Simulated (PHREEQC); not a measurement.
PHREEQC input (Pitzer model, pitzer.dat):

```
SOLUTION 1
  temp 25
  units mol/kgw
  pH 7 charge
  Cl 0.0024
  Sr 0.0012
  S(6) 0.186
  Na 0.152
  Mg 0.11
END
```

Output (species under 1e-12 mol/kgw left out):

```
Initial solution 1.

-----------------------------Solution composition------------------------------

	Elements           Molality       Moles

	Cl                2.400e-03   2.400e-03
	Mg                1.100e-01   1.100e-01
	Na                1.520e-01   1.520e-01
	S(6)              1.860e-01   1.860e-01
	Sr                1.200e-03   1.200e-03

----------------------------Description of solution----------------------------

                                       pH  =   6.931      Charge balance
                                       pe  =   4.000
    Specific Conductance (µS/cm,  25°C)  = 24537
                        Density (g/cm³)  =   1.02006
                               Volume (L)  =   1.00408
                        Activity of water  =   0.995
                 Ionic strength (mol/kgw)  =   6.716e-01
                       Mass of water (kg)  =   1.000e+00
                 Total alkalinity (eq/kg)  =  -2.927e-15
                       Temperature (°C)  =  25.00
                  Electrical balance (eq)  =  -4.515e-10
 Percent error, 100*(Cat-|An|)/(Cat+|An|)  =  -0.00
                               Iterations  =   6
                         Gamma iterations  =   3
                      Osmotic coefficient  =   0.66248
                         Density of water  =   0.99704
                                  Total H  = 1.110124e+02
                                  Total O  = 5.625022e+01

----------------------------Distribution of species----------------------------

                                                    MacInnes  MacInnes
                                MacInnes       Log       Log       Log    mole V
   Species          Molality    Activity  Molality  Activity     Gamma  cm³/mol

   H+              2.002e-07   1.171e-07    -6.698    -6.931    -0.233      0.00
   OH-             1.713e-07   8.594e-08    -6.766    -7.066    -0.300     -2.63
   H2O             5.551e+01   9.946e-01     1.744    -0.002     0.000     18.07
Cl            2.400e-03
   Cl-             2.400e-03   1.510e-03    -2.620    -2.821    -0.201     18.79
Mg            1.100e-01
   Mg+2            1.100e-01   1.645e-02    -0.959    -1.784    -0.825    -20.41
   MgOH+           3.876e-07   2.168e-07    -6.412    -6.664    -0.252     (0)
Na            1.520e-01
   Na+             1.520e-01   9.906e-02    -0.818    -1.004    -0.186     -0.51
S(6)          1.860e-01
   SO4-2           1.860e-01   2.070e-02    -0.730    -1.684    -0.953     18.36
   HSO4-           3.587e-07   2.310e-07    -6.445    -6.636    -0.191     40.96
Sr            1.200e-03
   Sr+2            1.200e-03   1.455e-04    -2.921    -3.837    -0.916    -16.54

------------------------------Saturation indices-------------------------------

  Phase               SI** log IAP   log K(298 K,   1 atm)

  Bischofite      -12.03     -7.44    4.59  MgCl2:6H2O
  Brucite          -5.04    -15.92  -10.88  Mg(OH)2
  Celestite         1.14     -5.52   -6.66  SrSO4
  Epsomite         -1.64     -3.48   -1.85  MgSO4:7H2O
  H2O(g)           -1.51     -0.00    1.50  H2O
  Halite           -5.41     -3.83    1.58  NaCl
  Hexahydrite      -1.91     -3.48   -1.57  MgSO4:6H2O
  Kieserite        -3.20     -3.47   -0.27  MgSO4:H2O
  Leonhardite      -2.59     -3.48   -0.89  MgSO4:4H2O
  MgCl2_2H2O      -21.99     -7.43   14.56  MgCl2:2H2O
  MgCl2_4H2O      -14.41     -7.44    6.98  MgCl2:4H2O
  Mirabilite       -2.48     -3.72   -1.24  Na2SO4:10H2O
  Pentahydrite     -2.19     -3.48   -1.28  MgSO4:5H2O
  Thenardite       -3.39     -3.69   -0.30  Na2SO4

**For a gas, SI = log10(fugacity). Fugacity = pressure * phi / 1 atm.
  For ideal gases, phi = 1.
```

This is a speciation only: nothing precipitates in the calculation. Saturation is exceeded, for instance for Celestite; the values hold only as long as no solid forms. Species that the database lacks are ignored. Rows of some solids may be left out of the saturation table. The pe isn't typed and stays at its default of 4, so the indices of metals, sulfur and redox gases mean little.
